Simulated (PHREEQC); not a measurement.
5 g of hydrous ferric oxide (600 m²/g; 0.2 weak and 0.005 strong sites per Fe, Dzombak-Morel constants, diffuse double layer) in 1 kg of water with 0.005 mol/kgw of an inert sodium salt and 0.00054 mol/kgw ZnCl2, 8.3e-05 mol/kgw BaCl2 and 0.00051 mol/kgw NaF, at 25 °C; the pH is set by adding NaOH or the inert anion's acid. Oxygen is held at 0.21 atm. No CO2 enters from the air. Nothing may precipitate in this run.

Base run: PHREEQC, ion-association model, wateq4f.dat. Each further column changes one thing. The table gives F sorbed (%).

```
pH    base  no electrostatic term (-no_edl)  background salt from 0.005 to 0.0005 mol/kgw  oxide from 5 to 25 g/kgw  0.0012 mol/kgw PbCl2 added
----  ----  -------------------------------  --------------------------------------------  ------------------------  --------------------------
3     99.6                              9.8                                          99.7                      99.8                        99.5
3.38  99.7                             14.0                                          99.8                      99.9                        99.6
4.12  99.7                             18.7                                          99.8                      99.9                        99.6
4.5   99.5                             19.5                                          99.7                      99.9                        99.5
4.88  99.3                             19.9                                          99.5                      99.8                        99.2
5.62  97.9                             20.3                                          98.4                      99.6                        98.1
6     96.2                             20.4                                          96.9                      99.2                        96.6
6.38  92.7                             20.9                                          93.9                      98.5                        93.8
7.12  74.7                             23.3                                          76.5                      93.7                        79.1
7.5   57.7                             24.8                                          59.4                      86.9                        63.9
7.88  38.5                             25.4                                          39.7                      74.4                        44.8
8.62  11.8                             20.7                                          12.0                      36.8                        14.7
9      5.6                             15.2                                           5.6                      20.5                         7.1
```

The oxide is taken as insoluble; below pH 4 it would dissolve.
